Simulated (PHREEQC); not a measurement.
PHREEQC input (ion-association model, wateq4f.dat):

```
SOLUTION_SPECIES
  PO4-3 + 3H+ = H3PO4  # constants of phreeqc.dat
    -log_k 21.721
    -delta_h -10.1 kJ
SOLUTION 1
  temp 25
  units mol/kgw
  pH 7 charge
  P 0.0016
  S(6) 0.00039
END
```

Output (species under 1e-12 mol/kgw left out):

```
Initial solution 1.

-----------------------------Solution composition------------------------------

	Elements           Molality       Moles

	P                 1.600e-03   1.600e-03
	S(6)              3.900e-04   3.900e-04

----------------------------Description of solution----------------------------

                                       pH  =   2.722      Charge balance
                                       pe  =   4.000
                        Activity of water  =   1.000
                 Ionic strength (mol/kgw)  =   2.329e-03
                       Mass of water (kg)  =   1.000e+00
                 Total alkalinity (eq/kg)  =  -2.380e-03
                       Temperature (°C)  =  25.00
                  Electrical balance (eq)  =  -2.631e-14
 Percent error, 100*(Cat-|An|)/(Cat+|An|)  =  -0.00
                               Iterations  =   8
                                  Total H  = 1.110180e+02
                                  Total O  = 5.551418e+01

----------------------------Distribution of species----------------------------

                                               Log       Log       Log    mole V
   Species          Molality    Activity  Molality  Activity     Gamma  cm³/mol

   H+              1.992e-03   1.896e-03    -2.701    -2.722    -0.022      0.00
   OH-             5.572e-12   5.281e-12   -11.254   -11.277    -0.023     (0)
   H2O             5.551e+01   9.999e-01     1.744    -0.000     0.000     18.07
P             1.600e-03
   H2PO4-          1.265e-03   1.201e-03    -2.898    -2.921    -0.023     (0)
   H3PO4           3.349e-04   3.351e-04    -3.475    -3.475     0.000     (0)
   HPO4-2          4.852e-08   3.932e-08    -7.314    -7.405    -0.091     (0)
S(6)          3.900e-04
   SO4-2           3.369e-04   2.730e-04    -3.472    -3.564    -0.091     (0)
   HSO4-           5.306e-05   5.032e-05    -4.275    -4.298    -0.023     (0)

------------------------------Saturation indices-------------------------------

  Phase               SI** log IAP   log K(298 K,   1 atm)

  H2(g)           -13.44    -16.59   -3.15  H2
  H2O(g)           -1.51     -0.00    1.51  H2O
  O2(g)           -56.30    -59.19   -2.89  O2

**For a gas, SI = log10(fugacity). Fugacity = pressure * phi / 1 atm.
  For ideal gases, phi = 1.
```

No solid was allowed to form. H3PO4, which wateq4f.dat lacks, is added to it with the constant of phreeqc.dat. Rows of some solids may be left out of the saturation table. The pe isn't typed and stays at its default of 4, so the indices of metals, sulfur and redox gases mean little.
